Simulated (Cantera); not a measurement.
Input (Python, Cantera) and output of one run.

```python
import numpy as np
import cantera as ct

gas_names = """
    C CF CF2 CF3 CF4 CH CHF3 CH2 CH2F2 CH3 CH3F CH4 C2 C2F2 C2F4 C2H C2HF C2H2,acetylene C2H2,vinylidene
    C2H3,vinyl C2H4 C2H5 C2H6 C3 C3H3,propargyl C3H4,allene C3H4,propyne C3H4,cyclo- C3H5,allyl
    C3H6,propylene C3H6,cyclo- C3H7,n-propyl C3H7,i-propyl C3H8 C4 C4H2 C4H4,1,3-cyclo- C4H6,butadiene
    C4H6,2-butyne C4H6,cyclo- C4H8,1-butene C4H8,cis2-buten C4H8,tr2-butene C4H8,isobutene C4H8,cyclo-
    C4H9,n-butyl C4H9,i-butyl C4H9,s-butyl C4H9,t-butyl C4H10,isobutane C4H10,n-butane C5 C5H6,1,3cyclo-
    C5H8,cyclo- C5H10,1-pentene C5H10,cyclo- C5H11,pentyl C5H11,t-pentyl C5H12,n-pentane C5H12,i-pentane
    CH3C(CH3)2CH3 C6H2 C6H5,phenyl C6H6 C6H10,cyclo- C6H12,1-hexene C6H12,cyclo- C6H13,n-hexyl
    C7H7,benzyl C7H8 C7H14,1-heptene C7H15,n-heptyl C7H16,n-heptane C8H8,styrene C8H10,ethylbenz
    C8H16,1-octene C8H17,n-octyl C8H18,isooctane C8H18,n-octane C9H19,n-nonyl C10H8,naphthale
    C10H21,n-decyl C12H9,o-bipheny C12H10,bipheny F F2 H HF H2 H2F2 H3F3 H4F4 H5F5 H6F6 H7F7
""".split()
cond_names = """
    C(gr) C6H6(L) C7H8(L) C8H18(L),n-octa
""".split()


def load(file, names, dense=False):
    # The tables refer to 1 bar. Condensed volumes are neglected.
    table = {s.name: s for s in ct.Species.list_from_file(file)}
    out = []
    for n in names:
        d = dict(table[n].input_data)
        d["thermo"] = dict(d["thermo"], **{"reference-pressure": 1e5})
        if dense:
            d["equation-of-state"] = {"model": "constant-volume", "density": "1e6 g/cm^3"}
        out.append(ct.Species.from_dict(d))
    return out


gas = ct.Solution(thermo="ideal-gas", species=load("nasa_gas.yaml", gas_names))
cond = {s.name: ct.Solution(thermo="fixed-stoichiometry", species=[s], name=s.name)
        for s in load("nasa_condensed.yaml", cond_names, dense=True)}
atoms = {
    'CH2F2': {'C': 1, 'H': 2, 'F': 2},
    'H2': {'H': 2},
}
top_T = {'C(gr)': 4500}  # K; cautious upper limits of use, not melting points


def equilibrate(T, P, feed):
    n = {}
    for name, mol in feed.items():
        for a, k in atoms[name].items():
            n[a] = n.get(a, 0.0) + k * mol
    gas.TPX = T, P, n
    mass = sum(n.values()) * gas.mean_molecular_weight
    gas.equilibrate("TP")
    valid = [c for c in cond.values() if c.min_temp <= T <= top_T.get(c.name, c.max_temp)]
    mix = ct.Mixture([(gas, mass / gas.mean_molecular_weight)] + [(c, 0.0) for c in valid])
    mix.T, mix.P = T, P
    mix.equilibrate("TP", solver="vcs", rtol=1e-11, max_steps=5000)
    return mix


results = []
feed = {'CH2F2': 1, 'H2': 0.037}  # mol
T = 1800  # K
P = 10000  # Pa
mix = equilibrate(T, P, feed)
results.append((T, P, feed, dict(zip(mix.species_names, mix.species_moles))))
print(gas.report(threshold=1e-06))
for i in range(1, mix.n_phases):
    print(f"{mix.phase(i).name:16s} {mix.phase_moles(i):12.5e} mol")
```

It prints:

```
       temperature   1800 K
          pressure   10000 Pa
           density   0.013149 kg/m^3
  mean mol. weight   19.678 kg/kmol
   phase of matter   gas

                          1 kg             1 kmol
                     ---------------   ---------------
          enthalpy       -1.1253e+07       -2.2143e+08  J
   internal energy       -1.2013e+07        -2.364e+08  J
           entropy             12553        2.4702e+05  J/K
    Gibbs function       -3.3848e+07       -6.6607e+08  J
 heat capacity c_p            1693.9             33334  J/K
 heat capacity c_v            1271.4             25019  J/K

                      mass frac. Y      mole frac. X     chem. pot. / RT
                     ---------------   ---------------   ---------------
    C2H2,acetylene        4.1965e-06        3.1715e-06           -30.556
                 F        1.3309e-06        1.3785e-06           -32.128
                 H        7.7995e-06        0.00015226           -12.733
                HF           0.99813           0.98176           -44.861
                H2         0.0018527          0.018084           -25.465
     [  +90 minor]        1.8692e-06        9.3299e-07

C(gr)             9.99987e-01 mol
```

Method: chemical equilibrium by Gibbs-energy minimisation in Cantera with the NASA 1993 tables (ideal gas, pure condensed phases).
